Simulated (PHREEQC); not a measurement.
Make-up at 7.1 °C: 120 mmol/kgw SrCl2 and 0.39 mmol/kgw Na2SO4. Closed to the air; pH follows from the charge balance.

The numbers come from PHREEQC with the ion-association model, phreeqc.dat.

**Question.** The ionic strength comes out as 0.360 mol/kgw. What activity coefficients do Sr+2, SO4-2, Cl-, Na+ get?

**Answer.** Sr+2 0.29, SO4-2 0.24, Cl- 0.68, Na+ 0.73.

This is a speciation only: nothing precipitates in the calculation. Saturation is exceeded, for instance for Celestite; the values hold only as long as no solid forms. Complexes and solids missing from the database can't appear. Constants without temperature data keep their 25 °C values here.
